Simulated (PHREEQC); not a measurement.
PHREEQC input (ion-association model, phreeqc.dat):

```
SOLUTION 1
  temp 25
  units mmol/kgw
  pH 7 charge
  Cl 31.088
  Ca 1.5
  Sr 14
  Mg 0.044
END
```

Output (species under 1e-10 mol/kgw left out):

```
Initial solution 1.

-----------------------------Solution composition------------------------------

	Elements           Molality       Moles

	Ca                1.500e-03   1.500e-03
	Cl                3.109e-02   3.109e-02
	Mg                4.400e-05   4.400e-05
	Sr                1.400e-02   1.400e-02

----------------------------Description of solution----------------------------

                                       pH  =   6.976      Charge balance
                                       pe  =   4.000
    Specific Conductance (µS/cm,  25°C)  = 3485
                        Density (g/cm³)  =   0.99913
                               Volume (L)  =   1.00326
                        Activity of water  =   0.999
                 Ionic strength (mol/kgw)  =   4.663e-02
                       Mass of water (kg)  =   1.000e+00
                 Total alkalinity (eq/kg)  =  -1.100e-18
                       Temperature (°C)  =  25.00
                  Electrical balance (eq)  =  -2.732e-17
 Percent error, 100*(Cat-|An|)/(Cat+|An|)  =  -0.00
                               Iterations  =   4
                                  Total H  = 1.110124e+02
                                  Total O  = 5.550622e+01

----------------------------Distribution of species----------------------------

                                               Log       Log       Log    mole V
   Species          Molality    Activity  Molality  Activity     Gamma  cm³/mol

   H+              1.234e-07   1.057e-07    -6.909    -6.976    -0.067      0.00
   OH-             1.172e-07   9.566e-08    -6.931    -7.019    -0.088     -3.88
   H2O             5.551e+01   9.992e-01     1.744    -0.000     0.000     18.07
Ca            1.500e-03
   Ca+2            1.500e-03   7.221e-04    -2.824    -3.141    -0.318    -17.64
   CaOH+           1.372e-09   1.133e-09    -8.863    -8.946    -0.083     (0)
Cl            3.109e-02
   Cl-             3.109e-02   2.546e-02    -1.507    -1.594    -0.087     18.25
Mg            4.400e-05
   Mg+2            4.400e-05   2.167e-05    -4.357    -4.664    -0.308    -21.33
   MgOH+           8.845e-10   7.436e-10    -9.053    -9.129    -0.075     (0)
Sr            1.400e-02
   Sr+2            1.400e-02   6.775e-03    -1.854    -2.169    -0.315    -17.31
   SrOH+           3.960e-09   3.284e-09    -8.402    -8.484    -0.081     (0)

------------------------------Saturation indices-------------------------------

  Phase               SI** log IAP   log K(298 K,   1 atm)

  H2(g)           -22.00    -25.10   -3.10  H2
  H2O(g)           -1.50     -0.00    1.50  H2O
  O2(g)           -39.29    -42.18   -2.89  O2

**For a gas, SI = log10(fugacity). Fugacity = pressure * phi / 1 atm.
  For ideal gases, phi = 1.
```

This is a speciation only: nothing precipitates in the calculation. Complexes and solids missing from the database can't appear. Rows of some solids may be left out of the saturation table. The pe isn't typed and stays at its default of 4, so the indices of metals, sulfur and redox gases mean little.
